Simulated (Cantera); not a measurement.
**Stirred combustor or abatement burner**

A perfectly stirred reactor is fed with C2H4 : O2 : N2 = 1 : 3.16 : 22.7 (molar parts), equivalence ratio 0.95, at 500000 Pa; it is adiabatic with a 400 K inlet, and is followed from long to short residence time, starting on the burning branch (τ in s: 0.17, 0.067, 0.027, 0.01, 0.0041, 0.0016, 0.00065, 0.00026, 0.0001, 4e-05, 1.6e-05, 6.2e-06).

Cantera simulation using GRI-Mech 3.0 (53 species, 325 reactions); the numbers are that mechanism's predictions, not measurements. GRI-Mech 3.0 was tuned for natural gas; its chemistry of ethylene as a main component is partial and can be far from experiment.

```tsv
τ (s)	T (K)	x C2H4	x O2	x H2O2	x CH3	x C2H
0.17	1793	2.50e-6	0.00625	4.83e-8	1.81e-7	3.08e-9
0.067	1788	4.69e-6	0.00649	7.38e-8	3.60e-7	5.79e-9
0.027	1781	8.46e-6	0.00688	1.11e-7	7.00e-7	1.03e-8
0.010	1769	1.58e-5	0.00757	1.71e-7	1.42e-6	1.87e-8
0.0041	1752	2.76e-5	0.00851	2.50e-7	2.61e-6	3.07e-8
0.0016	1726	5.02e-5	0.00997	3.71e-7	4.95e-6	4.94e-8
0.00065	1691	9.30e-5	0.0121	5.42e-7	9.43e-6	7.38e-8
0.00026	1634	0.000199	0.0156	8.15e-7	2.02e-5	1.01e-7
0.00010	400	0.0372	0.118	<1e-12	<1e-12	<1e-12
4.0e-5	400	0.0372	0.118	<1e-12	<1e-12	<1e-12
1.6e-5	400	0.0372	0.118	<1e-12	<1e-12	<1e-12
6.2e-6	400	0.0372	0.118	<1e-12	<1e-12	<1e-12
```
x: mole fraction; the columns are a selection and need not sum to one.
